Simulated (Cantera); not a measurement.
**Reactions in the system Cl-H-Pb**

Cantera with NASA thermochemical tables; ideal gases at 1 bar, condensed phases pure. Values are per mole of reaction as written; species without (g) are pure solids or liquids, kept so even where they would boil at 1 bar.

Pb(g) + 2 HCl(g) ⇌ PbCl2 + H2(g)

```csv
T (K),ΔH° (kJ),ΔS° (J/K),ΔG° (kJ),log10 K,condensed phases
400,-367.1,-274.1,-257.4,33.62,PbCl2(s)
550,-362.2,-263.9,-217.1,20.62,PbCl2(s)
700,-356.9,-255.3,-178.2,13.30,PbCl2(s)
850,-327.7,-217.6,-142.7,8.77,PbCl2(l)
1000,-318.9,-208.2,-110.8,5.79,PbCl2(l)
1150,-310.4,-200.2,-80.2,3.64,PbCl2(l)
1300,-301.9,-193.3,-50.7,2.04,PbCl2(l)
1450,-293.6,-187.2,-22.1,0.80,PbCl2(l)
```
